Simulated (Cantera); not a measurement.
A perfectly stirred reactor is fed with CH4 : O2 : N2 = 1 : 3.7 : 13.9 (molar parts), at 2.86 atm; it is adiabatic with a 450 K inlet, and is followed from long to short residence time, starting on the burning branch (τ in s: 0.11, 0.049, 0.022, 0.01, 0.0047, 0.0022, 0.00099, 0.00046, 0.00021, 9.6e-05, 4.4e-05).

Cantera simulation using GRI-Mech 3.0 (53 species, 325 reactions); the numbers are that mechanism's predictions, not measurements.

Question: What does this change do: inlet temperature 450 to 300 K?

Answer: 
```tsv
quantity	before	after
blow-out, bracketed by the residence times tried	burning at 0.460 ms, out at 0.210 ms	burning at 2.20 ms, out at 0.990 ms
x(CH4) at τ = 0.110 s	1.09e-5	1.92e-5
x(O2) at τ = 0.110 s	0.0914	0.0915
x(O) at τ = 0.110 s	2.68e-5	1.70e-5
x(H2O2) at τ = 0.110 s	8.68e-8	1.14e-7
x(CH2O) at τ = 0.110 s	9.83e-7	1.58e-6
x(CH4) at τ = 2.20 ms	0.000154	0.000345
x(O2) at τ = 2.20 ms	0.0925	0.0940
x(O) at τ = 2.20 ms	0.000272	0.000156
x(H2O2) at τ = 2.20 ms	4.79e-7	7.28e-7
x(CH2O) at τ = 2.20 ms	1.64e-5	3.27e-5
```

Question: What does this change do: pressure from 2.86 atm to 1.00 atm?

Answer: 
```json
[
 {"quantity": "blow-out, bracketed by the residence times tried", "before": "burning at 0.460 ms, out at 0.210 ms", "after": "burning at 0.460 ms, out at 0.210 ms"},
 {"quantity": "x(CH4) at τ = 0.110 s", "before": "1.09e-5", "after": "1.40e-5"},
 {"quantity": "x(O2) at τ = 0.110 s", "before": "0.0914", "after": "0.0913"},
 {"quantity": "x(O) at τ = 0.110 s", "before": "2.68e-5", "after": "0.000105"},
 {"quantity": "x(H2O2) at τ = 0.110 s", "before": "8.68e-8", "after": "8.59e-8"},
 {"quantity": "x(CH2O) at τ = 0.110 s", "before": "9.83e-7", "after": "1.32e-6"},
 {"quantity": "x(CH4) at τ = 2.20 ms", "before": "0.000154", "after": "0.000182"},
 {"quantity": "x(O2) at τ = 2.20 ms", "before": "0.0925", "after": "0.0928"},
 {"quantity": "x(O) at τ = 2.20 ms", "before": "0.000272", "after": "0.00108"},
 {"quantity": "x(H2O2) at τ = 2.20 ms", "before": "4.79e-7", "after": "4.50e-7"},
 {"quantity": "x(CH2O) at τ = 2.20 ms", "before": "1.64e-5", "after": "2.00e-5"}
]
```
